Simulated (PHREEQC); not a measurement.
Part of a PHREEQC output (ion-association model, wateq4f.dat) (species under 1e-09 mol/kgw left out):

```
Initial solution 1.

-----------------------------Solution composition------------------------------

	Elements           Molality       Moles

	B                 6.300e-05   6.300e-05
	F                 3.072e-03   3.072e-03
	N(-3)             2.400e-04   2.400e-04
	Si                1.200e-04   1.200e-04

----------------------------Description of solution----------------------------

                                       pH  =   3.017      Charge balance
                                       pe  =   4.000
                        Activity of water  =   1.000
                 Ionic strength (mol/kgw)  =   1.315e-03
                       Mass of water (kg)  =   1.000e+00
                 Total alkalinity (eq/kg)  =  -2.832e-03
                       Temperature (°C)  =  25.00
                  Electrical balance (eq)  =  -6.404e-15
 Percent error, 100*(Cat-|An|)/(Cat+|An|)  =  -0.00
                               Iterations  =  13
                                  Total H  = 1.110162e+02
                                  Total O  = 5.550655e+01

----------------------------Distribution of species----------------------------

                                               Log       Log       Log    mole V
   Species          Molality    Activity  Molality  Activity     Gamma  cm³/mol

   H+              9.989e-04   9.613e-04    -3.000    -3.017    -0.017      0.00
   H2O             5.551e+01   9.999e-01     1.744    -0.000     0.000     18.07
B             6.300e-05
   H3BO3           4.894e-05   4.896e-05    -4.310    -4.310     0.000     (0)
   BF4-            9.480e-06   9.096e-06    -5.023    -5.041    -0.018     (0)
   BF3OH-          2.365e-06   2.269e-06    -5.626    -5.644    -0.018     (0)
   BF2(OH)2-       2.192e-06   2.103e-06    -5.659    -5.677    -0.018     (0)
   BF(OH)3-        2.079e-08   1.995e-08    -7.682    -7.700    -0.018     (0)
F             3.072e-03
   HF              1.475e-03   1.476e-03    -2.831    -2.831     0.000     (0)
   F-              1.066e-03   1.024e-03    -2.972    -2.990    -0.018     (0)
   SiF6-2          7.630e-05   6.497e-05    -4.117    -4.187    -0.070     (0)
   BF4-            9.480e-06   9.096e-06    -5.023    -5.041    -0.018     (0)
   HF2-            6.037e-06   5.795e-06    -5.219    -5.237    -0.018     (0)
   H2F2            5.672e-06   5.674e-06    -5.246    -5.246     0.000     (0)
   BF3OH-          2.365e-06   2.269e-06    -5.626    -5.644    -0.018     (0)
   BF2(OH)2-       2.192e-06   2.103e-06    -5.659    -5.677    -0.018     (0)
   BF(OH)3-        2.079e-08   1.995e-08    -7.682    -7.700    -0.018     (0)
N(-3)         2.400e-04
   NH4+            2.400e-04   2.304e-04    -3.620    -3.637    -0.018     (0)
Si            1.200e-04
   SiF6-2          7.630e-05   6.497e-05    -4.117    -4.187    -0.070     (0)
   H4SiO4          4.370e-05   4.371e-05    -4.360    -4.359     0.000     (0)

------------------------------Saturation indices-------------------------------

  Phase               SI** log IAP   log K(298 K,   1 atm)

  Chalcedony       -0.81     -4.36   -3.55  SiO2
  Cristobalite     -0.77     -4.36   -3.59  SiO2
  H2(g)           -14.03    -17.18   -3.15  H2
  H2O(g)           -1.51     -0.00    1.51  H2O
  NH3(g)          -11.63     -9.86    1.77  NH3
  O2(g)           -55.12    -58.01   -2.89  O2
  Quartz           -0.38     -4.36   -3.98  SiO2
  Silicagel        -1.34     -4.36   -3.02  SiO2
  SiO2(a)          -1.65     -4.36   -2.71  SiO2

**For a gas, SI = log10(fugacity). Fugacity = pressure * phi / 1 atm.
  For ideal gases, phi = 1.
```

Q: What share of the F does its main species hold, and what mean charge does dissolved F carry?

A: HF holds 48 % of the F; over all its species the charge per F is -0.40.

Precipitation was switched off in this run. Species that the database lacks are ignored. SiF6-2 is the database's only silicon fluoride. Real BF4- forms and hydrolyses slowly; the run takes it at equilibrium. Rows of some solids may be left out of the saturation table. The pe isn't typed and stays at its default of 4, so the indices of metals, sulfur and redox gases mean little.
